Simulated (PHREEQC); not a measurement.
Part of a PHREEQC output (ion-association model, phreeqc.dat) (species under 1e-09 mol/kgw left out):

```
Initial solution 1.

-----------------------------Solution composition------------------------------

	Elements           Molality       Moles

	C(4)              5.400e-03   5.400e-03
	Na                8.600e-01   8.600e-01

----------------------------Description of solution----------------------------

                                       pH  =  13.708      Charge balance
                                       pe  =   4.000
    Specific Conductance (µS/cm,  25°C)  = 137419
                        Density (g/cm³)  =   1.03385
                               Volume (L)  =   1.00067
                        Activity of water  =   0.971
                 Ionic strength (mol/kgw)  =   8.574e-01
                       Mass of water (kg)  =   1.000e+00
                 Total alkalinity (eq/kg)  =   8.600e-01
                       Total CO2 (mol/kg)  =   5.400e-03
                       Temperature (°C)  =  25.00
                  Electrical balance (eq)  =  -4.038e-10
 Percent error, 100*(Cat-|An|)/(Cat+|An|)  =  -0.00
                               Iterations  =  10
                                  Total H  = 1.118616e+02
                                  Total O  = 5.637162e+01

----------------------------Distribution of species----------------------------

                                               Log       Log       Log    mole V
   Species          Molality    Activity  Molality  Activity     Gamma  cm³/mol

   OH-             8.492e-01   5.015e-01    -0.071    -0.300    -0.229     -2.33
   H2O             5.551e+01   9.709e-01     1.744    -0.013     0.000     18.07
C(4)          5.400e-03
   NaCO3-          4.012e-03   3.086e-03    -2.397    -2.511    -0.114      3.84
   CO3-2           1.387e-03   2.675e-04    -2.858    -3.573    -0.715     -1.49
   HCO3-           1.687e-07   1.118e-07    -6.773    -6.952    -0.179     27.50
   NaHCO3          3.196e-08   3.894e-08    -7.495    -7.410     0.086      1.80
Na            8.600e-01
   Na+             8.560e-01   6.195e-01    -0.068    -0.208    -0.140     -0.39
   NaCO3-          4.012e-03   3.086e-03    -2.397    -2.511    -0.114      3.84
   NaHCO3          3.196e-08   3.894e-08    -7.495    -7.410     0.086      1.80

------------------------------Saturation indices-------------------------------

  Phase               SI** log IAP   log K(298 K,   1 atm)

  CO2(g)          -12.83    -14.29   -1.47  CO2
  H2(g)           -35.46    -38.57   -3.10  H2
  H2O(g)           -1.52     -0.01    1.50  H2O
  O2(g)           -12.38    -15.27   -2.89  O2

**For a gas, SI = log10(fugacity). Fugacity = pressure * phi / 1 atm.
  For ideal gases, phi = 1.
```

**Question.** What share of the C does its main species hold, and what mean charge does dissolved C carry?

**Answer.** NaCO3- holds 74 % of the C; over all its species the charge per C is -1.26.

No solid was allowed to form. The ionic strength is past about 0.7 mol/kgw, beyond the range of this activity model, so the values are rough. Rows of some solids may be left out of the saturation table. The pe isn't typed and stays at its default of 4, so the indices of metals, sulfur and redox gases mean little.
